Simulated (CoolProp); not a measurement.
A single-stage vapour-compression cycle with diethyl ether: evaporating at 286.15 K (dew point), condensing at 323.15 K (bubble point), superheat 0 K, subcooling 0 K, compressor efficiency 0.65, no pressure losses. Each further row changes one setting.

Computed with CoolProp (reference Helmholtz-energy equation of state, Thol 2014).

| case | cooling COP | pressure ratio | discharge temperature (K) | refrigerating effect (kJ/kg) | volumetric capacity (kJ/m³) |
|---|---|---|---|---|---|
| as stated | [?] | 3.86 | 329.5 | 289 | 408 |
| evaporating temperature 291.15 K | 5.19 | [?] | 328.2 | [?] | 508 |
| condensing temperature 318.15 K | 5.12 | 3.29 | [?] | 301 | 425 |
| subcooling 5 K | 4.50 | 3.86 | 329.5 | 301 | 425 |
| superheat 10 K | 4.38 | 3.86 | 340.0 | 306 | 416 |
| compressor efficiency 0.55 | 3.65 | 3.86 | [?] | 289 | 408 |

### Question
Fill in the missing entries.

### Answer

- as stated, cooling COP: 4.32
- evaporating temperature 291.15 K, pressure ratio: 3.14
- evaporating temperature 291.15 K, refrigerating effect (kJ/kg): 296
- condensing temperature 318.15 K, discharge temperature (K): 324.3
- compressor efficiency 0.55, discharge temperature (K): 336.1
